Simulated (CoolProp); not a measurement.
A single-stage vapour-compression cycle with the fluid: evaporating at 230.15 K (dew point), condensing at 255.15 K (bubble point), superheat 10 K, subcooling 2 K, compressor efficiency 0.6, no pressure losses. The same conditions are run with several fluids, on thermodynamics alone (safety and materials aside).

Model: reference Helmholtz-energy equation of state of each fluid (R404A: Lemmon 2003; R1123: Akasaka 2020; R142b: Lemmon 2006; propane: Lemmon 2009; ammonia: Gao 2020; R152A: Outcalt 1996), in CoolProp. Blends and air are pseudo-pure fits.

```csv
fluid,cooling COP,pressure ratio,discharge temperature (K),refrigerating effect (kJ/kg),volumetric capacity (kJ/m³)
R404A,4.85,2.90,288.5,177,1030
R1123,___,2.58,292.6,189,1960
R142b,5.11,___,296.9,221,228
propane,5.06,2.70,292.6,388,862
ammonia,4.81,3.41,___,___,695
R152A,5.05,3.26,___,318,___
```

Problem. Some entries are withheld; supply them.

Solution. 
- R1123, cooling COP: 4.93
- R142b, pressure ratio: 3.45
- ammonia, discharge temperature (K): 369.1
- ammonia, refrigerating effect (kJ/kg): 1320
- R152A, discharge temperature (K): 306.8
- R152A, volumetric capacity (kJ/m³): 433
